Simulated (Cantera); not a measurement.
A Cantera script and what it prints.

```python
import numpy as np
import cantera as ct

gas_names = """
    SO3
""".split()
cond_names = """
    FeS2(s) Fe2S3O12(s) S(cr1) S(cr2) S(L)
""".split()


# ... load() reads the species with a 1 bar reference pressure and builds the phases ...
species = {s.name: s for s in load("nasa_gas.yaml", gas_names) + load("nasa_condensed.yaml", cond_names)}
# Each term lists the table entries of one substance; the one whose range holds T is used.
reactions = {
    '2 FeS2 + 4 SO3(g) = Fe2(SO4)3 + 5 S':
        [(-2, ['FeS2(s)']), (-4, ['SO3']), (1, ['Fe2S3O12(s)']), (5, ['S(cr1)', 'S(cr2)', 'S(L)'])],
}


def pick(names, T):
    return next(species[n] for n in names if species[n].thermo.min_temp <= T <= species[n].thermo.max_temp)


results = []
for label, terms in reactions.items():
    print(label)
    print("     T/K   dH/kJ  dS/(J/K)   dG/kJ   log10 K")
    for T in [373, 423, 473, 523, 573, 623, 673, 723, 773, 823, 873]:
        used = [(nu, pick(names, T)) for nu, names in terms]
        dH = sum(nu * s.thermo.h(T) for nu, s in used) / 1e6
        dS = sum(nu * s.thermo.s(T) for nu, s in used) / 1e3
        dG = dH - T * dS / 1e3
        logK = -dG * 1e6 / (ct.gas_constant * T * np.log(10))
        results.append((label, T, dH, dS, dG, logK, [s.name for _, s in used]))
        print(f"{T:8g} {dH:8.1f} {dS:8.1f} {dG:8.1f} {logK:8.2f}")
```

Result:

```
2 FeS2 + 4 SO3(g) = Fe2(SO4)3 + 5 S
     T/K   dH/kJ  dS/(J/K)   dG/kJ   log10 K
     373   -650.8   -647.2   -409.4    57.33
     423   -637.2   -612.7   -378.0    46.68
     473   -630.3   -597.3   -347.8    38.41
     523   -623.0   -582.6   -318.3    31.79
     573   -616.1   -570.0   -289.5    26.39
     623   -609.9   -559.5   -261.3    21.91
     673   -604.3   -551.0   -233.5    18.12
     723   -599.3   -543.8   -206.1    14.89
     773   -594.4   -537.2   -179.1    12.10
     823   -589.4   -530.9   -152.4     9.67
     873   -584.0   -524.6   -126.0     7.54
```

Cantera with NASA thermochemical tables; ideal gases at 1 bar, condensed phases pure. Condensed species are held in their standard states even where they would react or evaporate.
